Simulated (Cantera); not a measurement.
Standard-state values (1 bar) from the NASA 1993 polynomials, evaluated with Cantera. Values are per mole of reaction as written; species without (g) are pure solids or liquids, kept so even where they would boil at 1 bar. VO: taken at fixed stoichiometry.

N₂(g) + 2 V₂O₃ = 4 VO + 2 NO(g), with ΔH° = 893.0 kJ and ΔS° = 189.8 J/K at 300 K.

Problem. How far is the shortcut ΔG° ≈ ΔH°(300 K) − T·ΔS°(300 K) from the full temperature-dependent value at 1498, 1598, 1698, 1798, 1898, 1998 K?

Solution. 
```json
[
 {"T (K)": "1498", "shortcut (kJ)": "608.6", "full (kJ)": "613.9", "difference (kJ)": "-5.3", "difference in log10 K": "0.18"},
 {"T (K)": "1598", "shortcut (kJ)": "589.7", "full (kJ)": "595.4", "difference (kJ)": "-5.7", "difference in log10 K": "0.19"},
 {"T (K)": "1698", "shortcut (kJ)": "570.7", "full (kJ)": "576.8", "difference (kJ)": "-6.1", "difference in log10 K": "0.19"},
 {"T (K)": "1798", "shortcut (kJ)": "551.7", "full (kJ)": "558.2", "difference (kJ)": "-6.5", "difference in log10 K": "0.19"},
 {"T (K)": "1898", "shortcut (kJ)": "532.7", "full (kJ)": "539.6", "difference (kJ)": "-6.9", "difference in log10 K": "0.19"},
 {"T (K)": "1998", "shortcut (kJ)": "513.7", "full (kJ)": "521.0", "difference (kJ)": "-7.3", "difference in log10 K": "0.19"}
]
```
The shortcut ignores the heat-capacity change of the reaction.
